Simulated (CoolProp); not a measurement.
The fluid at 293.15 K and 1.24 MPa (gas) is heated at constant pressure to 323.4 K. The same conditions are run with several fluids, on thermodynamics alone (safety and materials aside).

The numbers come from the reference Helmholtz-energy equation of state of each fluid (nitrogen: Span 2000; ethane: Bücker 2006; C2F6 (R116): Lemmon 2006; nitrous oxide: Lemmon 2006; CHF3 (R23): Penoncello 2003) in CoolProp.

```csv
fluid,heat (kJ/kg),final density (kg/m³)
nitrogen,32.0,12.9
ethane,59.3,(withheld)
C2F6 (R116),(withheld),70.9
nitrous oxide,29.4,(withheld)
CHF3 (R23),25.6,34.9
```

Problem. Some entries are withheld; supply them.

Solution. 
- ethane, final density (kg/m³): 15.0
- C2F6 (R116), heat (kJ/kg): 26.0
- nitrous oxide, final density (kg/m³): 21.4
